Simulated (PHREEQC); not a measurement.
Make-up at 25 °C: 0.0076 mol NaHCO3, 0.066 mol K2HPO4 and 0.067 mol NaCl per kg of water. Closed to the air; pH follows from the charge balance.

The numbers come from PHREEQC with the ion-association model, wateq4f.dat.

This is a speciation only: nothing precipitates in the calculation.

Q: What pH, activity of water does the model give?

A: pH 8.73; activity of water 0.994.

Q: In which forms is P present?

A: HPO4-2 90 %, KHPO4- 5.8 %, NaHPO4- 3.4 %, H2PO4- 1.0 % of the P.

Complexes and solids missing from the database can't appear. H3PO4, which wateq4f.dat lacks, is added to it with the constant of phreeqc.dat.
